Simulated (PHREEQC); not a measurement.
Part of a PHREEQC output (ion-association model, phreeqc.dat) (species under 1e-09 mol/kgw left out):

```
Initial solution 1.

-----------------------------Solution composition------------------------------

	Elements           Molality       Moles

	F                 3.443e-04   3.443e-04
	N(-3)             1.600e-06   1.600e-06
	P                 9.800e-07   9.800e-07
	Si                8.000e-07   8.000e-07
	Tma               9.500e-06   9.500e-06

----------------------------Description of solution----------------------------

                                       pH  =   3.620      Charge balance
                                       pe  =   4.000
    Specific Conductance (µS/cm,  25°C)  = 98
                        Density (g/cm³)  =   0.99705
                               Volume (L)  =   1.00297
                        Activity of water  =   1.000
                 Ionic strength (mol/kgw)  =   2.553e-04
                       Mass of water (kg)  =   1.000e+00
                 Total alkalinity (eq/kg)  =  -3.342e-04
                       Temperature (°C)  =  25.00
                  Electrical balance (eq)  =   2.071e-12
 Percent error, 100*(Cat-|An|)/(Cat+|An|)  =   0.00
                               Iterations  =   7
                                  Total H  = 1.110128e+02
                                  Total O  = 5.550622e+01

----------------------------Distribution of species----------------------------

                                               Log       Log       Log    mole V
   Species          Molality    Activity  Molality  Activity     Gamma  cm³/mol

   H+              2.442e-04   2.399e-04    -3.612    -3.620    -0.008      0.00
   H2O             5.551e+01   1.000e+00     1.744    -0.000     0.000     18.07
F             3.443e-04
   F-              2.543e-04   2.497e-04    -3.595    -3.603    -0.008     -1.33
   HF              8.982e-05   8.983e-05    -4.047    -4.047     0.000     12.50
   HF2-            8.764e-08   8.605e-08    -7.057    -7.065    -0.008     22.05
N(-3)         1.600e-06
   NH4+            1.600e-06   1.571e-06    -5.796    -5.804    -0.008     17.95
P             9.800e-07
   H2PO4-          9.469e-07   9.298e-07    -6.024    -6.032    -0.008     33.19
   H3PO4           3.284e-08   3.284e-08    -7.484    -7.484     0.000     47.41
Si            8.000e-07
   H4SiO4          8.000e-07   8.000e-07    -6.097    -6.097     0.000     52.08
Tma           9.500e-06
   Tma+            9.500e-06   9.327e-06    -5.022    -5.030    -0.008     (0)

------------------------------Saturation indices-------------------------------

  Phase               SI** log IAP   log K(298 K,   1 atm)

  Chalcedony       -2.55     -6.10   -3.55  SiO2
  H2(g)           -15.29    -18.39   -3.10  H2
  H2O(g)           -1.50     -0.00    1.50  H2O
  NH3(g)          -13.22    -11.43    1.80  NH3
  O2(g)           -52.71    -55.60   -2.89  O2
  Quartz           -2.12     -6.10   -3.98  SiO2
  SiO2(a)          -3.39     -6.10   -2.71  SiO2

**For a gas, SI = log10(fugacity). Fugacity = pressure * phi / 1 atm.
  For ideal gases, phi = 1.
```

Question: What share of the P does its main species hold, and what mean charge does dissolved P carry?

Answer: H2PO4- holds 97 % of the P; over all its species the charge per P is -0.97.

This is a speciation only: nothing precipitates in the calculation. Complexes and solids missing from the database can't appear. (CH3)4N+ isn't in the database: it is added as a free cation with an ion size of 4 Å. SiF6-2 is the database's only silicon fluoride. Rows of some solids may be left out of the saturation table. The pe isn't typed and stays at its default of 4, so the indices of metals, sulfur and redox gases mean little.
